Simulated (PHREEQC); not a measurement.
0.04 g of hydrous ferric oxide (600 m²/g; 0.2 weak and 0.005 strong sites per Fe, Dzombak-Morel constants, diffuse double layer) in 1 kg of water with 0.001 mol/kgw of an inert sodium salt and 0.01 mmol/kgw NaH2PO4 and 0.02 mmol/kgw CuCl2, at 25 °C; the pH is set by adding NaOH or the inert anion's acid. O2 is buffered at 0.21 atm. CO2 from the air is kept out. No solid was allowed to form.

Equilibrium calculation in PHREEQC: ion-association model, wateq4f.dat.

```csv
pH,P sorbed (%),Cu sorbed (%),surface charge σ (C/m²),surface potential ψ (mV)
4,100.0,0.4,0.095,198
4.75,100.0,6.0,0.049,166
5.5,100.0,32.5,0.025,133
6.25,100.0,84.9,0.014,104
7,99.9,98.0,0.006,67
7.75,98.6,98.6,0.002,25
8.5,80.4,98.3,-0.001,-14
9.25,26.7,97.0,-0.004,-44
10,1.8,96.0,-0.009,-81
```

H3PO4, which wateq4f.dat lacks, is added to it with the constant of phreeqc.dat. The database has no phosphate complexes of Cu. The database's constant for dissolved Cu(OH)2 is higher than later reviews accept.
